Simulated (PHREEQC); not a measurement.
Predominance of Fe at 25 °C: total Fe 0.0001 mol/kgw, in an inert sodium salt; pH is set by adding NaOH or an inert acid, and the ionic strength runs from 0.010 to 0.15 mol/kgw over the map. No CO2 enters from the air. The second axis is pe, inside the stability field of water, with full redox equilibrium. Only these solids could form: Hematite, Magnetite.  Each point names the form that holds most of the Fe.

Model: ion-association model, wateq4f.dat, run in PHREEQC.

Q: At pe = 12.5, how does the predominant form change with pH (grid from 1 to 7, step 1)?

A: Fe+2 at pH 1; Hematite (solid) at pH 2 to 7.

Q: At pe = -5.5, how does the predominant form change with pH (grid from 6 to 13, step 1)?

A: Fe+2 at pH 6; Magnetite (solid) at pH 7 to 8; Hematite (solid) at pH 9 to 13.

Phases and species missing from the database can't appear, and slow reactions may keep a real system off this map.  Solid Fe(OH)2 and iron metal are not in the database.
